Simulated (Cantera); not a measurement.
An adiabatic, constant-volume homogeneous reactor starts with C2H4 : O2 : N2 = 1 : 2.14 : 8.06 (molar parts), at 1300 K and 0.987 atm. Integrator tolerance rtol = 1e-08.

Computed with Cantera and GRI-Mech 3.0 (53 species, 325 reactions). GRI-Mech 3.0 was tuned for natural gas; its chemistry of ethylene as a main component is partial and can be far from experiment. Above 3000 K some thermodynamic fits are extrapolated.

Q: What does this change do: 0.55 parts H2 added?

A: 
```tsv
quantity	before	after
time of steepest temperature rise	0.103 ms	56.5 µs
temperature at 3.00 s	3017 K	3007 K
equilibrium temperature	3017 K	3007 K
x(C2H4) at 3.00 s	<1e-12 (gas-phase equilibrium <1e-12)	<1e-12 (gas-phase equilibrium <1e-12)
x(O2) at 3.00 s	0.00554 (gas-phase equilibrium 0.00554)	0.00287 (gas-phase equilibrium 0.00287)
x(CO) at 3.00 s	0.120 (gas-phase equilibrium 0.120)	0.123 (gas-phase equilibrium 0.123)
x(H2O2) at 3.00 s	2.14e-7 (gas-phase equilibrium 2.14e-7)	1.72e-7 (gas-phase equilibrium 1.72e-7)
x(CH2O) at 3.00 s	5.05e-9 (gas-phase equilibrium 5.05e-9)	7.84e-9 (gas-phase equilibrium 7.84e-9)
```
